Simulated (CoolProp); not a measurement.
A single-stage vapour-compression cycle with the fluid: evaporating at 295.15 K (dew point), condensing at 354.15 K (bubble point), superheat 5 K, subcooling 2 K, compressor efficiency 0.6, no pressure losses. The same conditions are run with several fluids, on thermodynamics alone (safety and materials aside).

Values from CoolProp's reference Helmholtz-energy equation of state of each fluid (R124: de Vries 1995; R1234yf: Lemmon 2022; propane: Lemmon 2009; neopentane: Lemmon 2006; R245fa: Akasaka 2015; R227EA: Lemmon 2016).

```tsv
fluid	cooling COP	pressure ratio	discharge temperature (K)	refrigerating effect (kJ/kg)	volumetric capacity (kJ/m³)
R124	2.00	4.62	370.2	83.1	1750
R1234yf	1.57	4.10	___	64.1	2160
propane	1.74	3.62	378.0	___	3210
neopentane	2.05	4.84	355.9	173	___
R245fa	2.18	___	368.6	118	885
R227EA	1.48	4.58	357.0	44.1	1410
```

**Question.** Fill in the missing entries.

**Answer.** 
- R1234yf, discharge temperature (K): 367.7
- propane, refrigerating effect (kJ/kg): 174
- neopentane, volumetric capacity (kJ/m³): 826
- R245fa, pressure ratio: 6.09
